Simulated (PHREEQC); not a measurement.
Part of a PHREEQC output (ion-association model, phreeqc.dat) (species under 1e-09 mol/kgw left out):

```
Initial solution 1.

-----------------------------Solution composition------------------------------

	Elements           Molality       Moles

	Ca                1.980e-04   1.980e-04
	Cl                3.024e-01   3.024e-01
	Fe(3)             1.400e-02   1.400e-02
	Na                2.600e-01   2.600e-01

----------------------------Description of solution----------------------------

                                       pH  =   2.283      Charge balance
                                       pe  =   4.000
    Specific Conductance (µS/cm,  72°C)  = 63053
                        Density (g/cm³)  =   0.98842
                               Volume (L)  =   1.02953
                        Activity of water  =   0.990
                 Ionic strength (mol/kgw)  =   3.139e-01
                       Mass of water (kg)  =   1.000e+00
                 Total alkalinity (eq/kg)  =  -2.800e-02
                       Temperature (°C)  =  72.00
                  Electrical balance (eq)  =   1.398e-14
 Percent error, 100*(Cat-|An|)/(Cat+|An|)  =   0.00
                               Iterations  =  11
                                  Total H  = 1.110261e+02
                                  Total O  = 5.551303e+01

----------------------------Distribution of species----------------------------

                                               Log       Log       Log    mole V
   Species          Molality    Activity  Molality  Activity     Gamma  cm³/mol

   H+              6.809e-03   5.208e-03    -2.167    -2.283    -0.116      0.00
   H2O             5.551e+01   9.902e-01     1.744    -0.004     0.000     18.45
Ca            1.980e-04
   Ca+2            1.980e-04   5.033e-05    -3.703    -4.298    -0.595    -17.02
Cl            3.024e-01
   Cl-             2.950e-01   1.944e-01    -0.530    -0.711    -0.181     18.42
   FeCl+2          6.342e-03   1.431e-03    -2.198    -2.844    -0.647     (0)
   FeCl2+          4.978e-04   3.431e-04    -3.303    -3.465    -0.162     (0)
   FeCl3           6.206e-06   6.671e-06    -5.207    -5.176     0.031     (0)
Fe(3)         1.400e-02
   FeCl+2          6.342e-03   1.431e-03    -2.198    -2.844    -0.647     (0)
   FeOH+2          3.996e-03   9.017e-04    -2.398    -3.045    -0.647     (0)
   Fe2(OH)2+4      9.723e-04   4.087e-06    -3.012    -5.389    -2.376     (0)
   Fe+3            7.514e-04   6.728e-05    -3.124    -4.172    -1.048     (0)
   FeCl2+          4.978e-04   3.431e-04    -3.303    -3.465    -0.162     (0)
   Fe(OH)2+        3.789e-04   2.648e-04    -3.422    -3.577    -0.156     (0)
   Fe3(OH)4+5      2.757e-05   5.338e-09    -4.560    -8.273    -3.713     (0)
   FeCl3           6.206e-06   6.671e-06    -5.207    -5.176     0.031     (0)
   Fe(OH)3         3.541e-08   3.806e-08    -7.451    -7.419     0.031     (0)
Na            2.600e-01
   Na+             2.600e-01   1.833e-01    -0.585    -0.737    -0.152      0.55

------------------------------Saturation indices-------------------------------

  Phase               SI** log IAP   log K(345 K,   1 atm)

  Fe(OH)3(a)       -2.23      2.67    4.89  Fe(OH)3
  Goethite          5.11      2.67   -2.45  FeOOH
  H2(g)           -12.76    -15.89   -3.13  H2
  H2O(g)           -0.48     -0.00    0.48  H2O
  Halite           -3.05     -1.45    1.60  NaCl
  Hematite         12.43      5.34   -7.09  Fe2O3
  O2(g)           -44.41    -47.50   -3.09  O2

**For a gas, SI = log10(fugacity). Fugacity = pressure * phi / 1 atm.
  For ideal gases, phi = 1.
```

### Question
What share of the Fe does its main species hold, and what mean charge does dissolved Fe carry?

### Answer
FeCl+2 holds 45 % of the Fe; over all its species the charge per Fe is 1.99.

This is a speciation only: nothing precipitates in the calculation. Examples of supersaturated solids here: Hematite (slow to form), Goethite (slow to form). Others may be too. Species that the database lacks are ignored. At this temperature some constants are extrapolated from 25 °C, and those without enthalpy data are left unchanged. Rows of some solids may be left out of the saturation table. The pe isn't typed and stays at its default of 4, so the indices of metals, sulfur and redox gases mean little. The printed conductance leaves out ions that have no diffusion coefficient in the database. Solids whose constants lack an enthalpy keep their 25 °C log K in the table.
